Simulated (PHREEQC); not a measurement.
Part of a PHREEQC output (ion-association model, wateq4f.dat) (species under 1e-09 mol/kgw left out):

```
Initial solution 1.

-----------------------------Solution composition------------------------------

	Elements           Molality       Moles

	C(4)              1.800e-02   1.800e-02
	K                 2.340e-02   2.340e-02
	Li                6.100e-05   6.100e-05

----------------------------Description of solution----------------------------

                                       pH  =   9.761      Charge balance
                                       pe  =   4.000
                        Activity of water  =   0.999
                 Ionic strength (mol/kgw)  =   2.886e-02
                       Mass of water (kg)  =   1.000e+00
                 Total alkalinity (eq/kg)  =   2.346e-02
                       Total CO2 (mol/kg)  =   1.800e-02
                       Temperature (°C)  =  25.00
                  Electrical balance (eq)  =  -1.604e-10
 Percent error, 100*(Cat-|An|)/(Cat+|An|)  =  -0.00
                               Iterations  =   8
                                  Total H  = 1.110251e+02
                                  Total O  = 5.556028e+01

----------------------------Distribution of species----------------------------

                                               Log       Log       Log    mole V
   Species          Molality    Activity  Molality  Activity     Gamma  cm³/mol

   OH-             6.817e-05   5.769e-05    -4.166    -4.239    -0.072     (0)
   H2O             5.551e+01   9.993e-01     1.744    -0.000     0.000     18.07
C(4)          1.800e-02
   HCO3-           1.260e-02   1.081e-02    -1.900    -1.966    -0.067     (0)
   CO3-2           5.397e-03   2.923e-03    -2.268    -2.534    -0.266     (0)
   CO2             4.189e-06   4.217e-06    -5.378    -5.375     0.003     (0)
K             2.340e-02
   K+              2.340e-02   1.982e-02    -1.631    -1.703    -0.072     (0)
Li            6.100e-05
   Li+             6.100e-05   5.253e-05    -4.215    -4.280    -0.065     (0)

------------------------------Saturation indices-------------------------------

  Phase               SI** log IAP   log K(298 K,   1 atm)

  CO2(g)           -3.91     -5.38   -1.47  CO2
  H2(g)           -27.52    -30.67   -3.15  H2
  H2O(g)           -1.51     -0.00    1.51  H2O
  O2(g)           -28.14    -31.04   -2.89  O2

**For a gas, SI = log10(fugacity). Fugacity = pressure * phi / 1 atm.
  For ideal gases, phi = 1.
```

### Question
What share of the C does its main species hold, and what mean charge does dissolved C carry?

### Answer
HCO3- holds 70 % of the C; over all its species the charge per C is -1.30.

Precipitation was switched off in this run. Rows of some solids may be left out of the saturation table. The pe isn't typed and stays at its default of 4, so the indices of metals, sulfur and redox gases mean little.
